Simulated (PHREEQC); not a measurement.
PHREEQC input (ion-association model, phreeqc.dat):

```
SOLUTION 1
  temp 39
  units mol/kgw
  pH 7 charge
  S(-2) 0.18
  Na 0.36
END
```

Output (species under 1e-12 mol/kgw left out):

```
Initial solution 1.

-----------------------------Solution composition------------------------------

	Elements           Molality       Moles

	Na                3.600e-01   3.600e-01
	S(-2)             1.800e-01   1.800e-01

----------------------------Description of solution----------------------------

                                       pH  =  12.224      Charge balance
                                       pe  =   4.000
    Specific Conductance (µS/cm,  39°C)  = 43190
                        Density (g/cm³)  =   1.00649
                               Volume (L)  =   1.00880
                        Activity of water  =   0.990
                 Ionic strength (mol/kgw)  =   4.680e-01
                       Mass of water (kg)  =   1.000e+00
                 Total alkalinity (eq/kg)  =   3.600e-01
                       Temperature (°C)  =  39.00
                  Electrical balance (eq)  =  -2.042e-10
 Percent error, 100*(Cat-|An|)/(Cat+|An|)  =  -0.00
                               Iterations  =   8
                                  Total H  = 1.111565e+02
                                  Total O  = 5.557823e+01

----------------------------Distribution of species----------------------------

                                               Log       Log       Log    mole V
   Species          Molality    Activity  Molality  Activity     Gamma  cm³/mol

   OH-             7.201e-02   4.547e-02    -1.143    -1.342    -0.200     -2.58
   H2O             5.551e+01   9.896e-01     1.744    -0.005     0.000     18.15
Na            3.600e-01
   Na+             3.600e-01   2.562e-01    -0.444    -0.591    -0.148     -0.11
   NaOH            1.046e-12   1.165e-12   -11.981   -11.934     0.047     (0)
S(-2)         1.800e-01
   S-2             1.080e-01   2.300e-02    -0.967    -1.638    -0.672     (0)
   HS-             7.201e-02   4.547e-02    -1.143    -1.342    -0.200     21.73
   H2S             1.476e-07   1.644e-07    -6.831    -6.784     0.047     37.21

------------------------------Saturation indices-------------------------------

  Phase               SI** log IAP   log K(312 K,   1 atm)

  H2(g)           -32.53    -35.66   -3.13  H2
  H2O(g)           -1.17     -0.00    1.16  H2O
  H2S(g)           -5.60    -13.57   -7.96  H2S
  O2(g)           -13.78    -16.76   -2.98  O2
  Sulfur           21.09     25.66    4.57  S

**For a gas, SI = log10(fugacity). Fugacity = pressure * phi / 1 atm.
  For ideal gases, phi = 1.
```

This is a speciation only: nothing precipitates in the calculation. Species that the database lacks are ignored. With this much S-2 the pH rests on the database's HS-/S-2 constant; if that pK is higher, the solution is more alkaline. Constants without temperature data keep their 25 °C values here. The database's pK near 12.9 for HS-/S-2 is now thought far too low, so its S-2 is overstated. Rows of some solids may be left out of the saturation table. The pe isn't typed and stays at its default of 4, so the indices of metals, sulfur and redox gases mean little. The printed density leaves out species that have no molar volume in the database. Solids whose constants lack an enthalpy keep their 25 °C log K in the table.
